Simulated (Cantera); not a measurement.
## C2F6 + H2 (fluorocarbon and chlorocarbon gases)

Charge: 1 mol C2F6, 0.083 mol H2, held at 2148.15 K and 10000 Pa.

Equilibrium computed with Cantera from the NASA thermochemical tables; the gas is ideal and each condensed phase is pure. Candidate condensed phases: C, C6H6, C7H8, C8H18; 95 gas species. The feed counts by its element totals alone. The tables' values for C2F4 are old estimates; treat these amounts as uncertain. Gases not in the tables: C2F6 and larger saturated fluorocarbons. Rates play no part.

* **x(CF4)**: 0.775
* **x(CF2)**: 0.0970
* **x(HF)**: 0.0952
* **x(F)**: 0.0222
* **x(CF3)**: 0.0108
* **x(CF)**: 0.000203
* **x(C2F4)**: 1.46e-5
* **x(CHF3)**: 3.40e-6
* **x(C2F2)**: 1.88e-6
* **n(C(graphite))**: 0.462 mol
* **gas amount**: 1.743 mol
